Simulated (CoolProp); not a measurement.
The fluid at 429.54 K and 0.1 MPa flows at 15 m/s in a round tube of 50 mm bore and 15 µm roughness, fully developed (64/Re and Nu = 3.66 if laminar; Colebrook and Gnielinski if turbulent). The same conditions are run with several fluids, on thermodynamics alone (safety and materials aside).

Model: reference Helmholtz-energy equation of state of each fluid (C3F8 (R218): Lemmon 2006; CHF3 (R23): Penoncello 2003; CH2F2 (R32): Tillner-Roth 1997; R13: Platzer 1990), in CoolProp. The equations of Platzer and Polt are older, rougher fits.

Task: Rank C3F8 (R218), CHF3 (R23), CH2F2 (R32), R13 by Reynolds number, highest first.

Result: C3F8 (R218) (224000), R13 (111000), CHF3 (R23) (70900), CH2F2 (R32) (57700)

```csv
fluid,Darcy friction factor,pressure drop (Pa/m),heat-transfer coefficient (W/(m² K)),mass flow (kg/h)
C3F8 (R218),0.0175,208,189,561
CHF3 (R23),0.0206,91.0,70.7,208
CH2F2 (R32),0.0214,70.2,67.2,155
R13,0.0192,126,91.5,311
```

Transport values come from each fluid's own correlations; those of C3F8 (R218), CH2F2 (R32), R13 are estimates that may be off by 10 % or more.
